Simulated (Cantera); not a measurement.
A Cantera script and its output.

```python
import numpy as np
import cantera as ct

gas = ct.Solution("gri30.yaml")
gas.TPX = 1248, 120000, {'CH2O': 0.0046, 'O2': 0.081, 'N2': 1}
reactor = ct.IdealGasConstPressureReactor(gas, energy="off", clone=False)
net = ct.ReactorNet([reactor])
net.rtol, net.atol = 1e-08, 1e-18
show = ['CH2O', 'O2', 'CO2', 'H2O2', 'CH2CO', 'C2H4']
times = np.geomspace(0.0002, 30, 9)

steps = ct.SolutionArray(gas, extra=["t"])
rows = []
print(f"{'t/s':>10s}{'T/K':>9s}{'P/Pa':>11s}" + "".join(f"{s:>11s}" for s in show))
for t in times:
    while net.time < t:
        t_next = net.step()
        steps.append(gas.state, t=t_next)
    rows.append([np.interp(t, steps.t, y) for y in (steps.T, steps.P, *steps(*show).X.T)])
    print(f"{t:10.3e}{rows[-1][0]:9.1f}{rows[-1][1]:11.4g}" + "".join(f"{x:11.3e}" for x in rows[-1][2:]))
rate = np.gradient(steps.T, steps.t)
print("integrator steps:", len(steps.t))
if steps.T.max() > steps.T[0] + 200:
    print(f"time of steepest temperature rise: {steps.t[rate.argmax()]:.4e} s")
gas.TPX = 1248, 120000, {'CH2O': 0.0046, 'O2': 0.081, 'N2': 1}
gas.equilibrate("TP")
print(f"equilibrium (TP): T = {gas.T:.1f} K  " + "  ".join(f"{s} {gas[s].X[0]:.3e}" for s in show))
```

Result:

```
       t/s      T/K       P/Pa       CH2O         O2        CO2       H2O2      CH2CO       C2H4
 2.000e-04   1248.0    1.2e+05  4.213e-03  7.459e-02  3.390e-09  3.972e-06  2.248e-15  1.060e-23
 8.872e-04   1248.0    1.2e+05  3.064e-03  7.386e-02  6.690e-06  1.188e-04  6.884e-13  1.554e-19
 3.936e-03   1248.0    1.2e+05  9.893e-14  7.160e-02  1.373e-03  1.460e-07  2.042e-16  8.318e-25
 1.746e-02   1248.0    1.2e+05  1.074e-15  7.056e-02  3.790e-03  3.811e-08  9.720e-23 -1.356e-31
 7.746e-02   1248.0    1.2e+05  1.332e-18  7.038e-02  4.211e-03  3.796e-09  3.151e-24  3.378e-30
 3.436e-01   1248.0    1.2e+05  9.554e-20  7.038e-02  4.236e-03  2.907e-10 -6.442e-25  1.417e-28
 1.524e+00   1248.0    1.2e+05  5.928e-21  7.038e-02  4.237e-03  6.246e-11 -4.191e-28  2.998e-31
 6.763e+00   1248.0    1.2e+05 -1.917e-25  7.038e-02  4.237e-03  4.484e-11  5.653e-30  1.275e-38
 3.000e+01   1248.0    1.2e+05  2.123e-25  7.038e-02  4.237e-03  4.461e-11  5.285e-30  1.160e-38
integrator steps: 2020
equilibrium (TP): T = 1248.0 K  CH2O 2.126e-25  O2 7.029e-02  CO2 4.237e-03  H2O2 4.459e-11  CH2CO 1.294e-44  C2H4 1.026e-60
```

Detailed kinetics in Cantera: GRI-Mech 3.0 (53 species, 325 reactions).
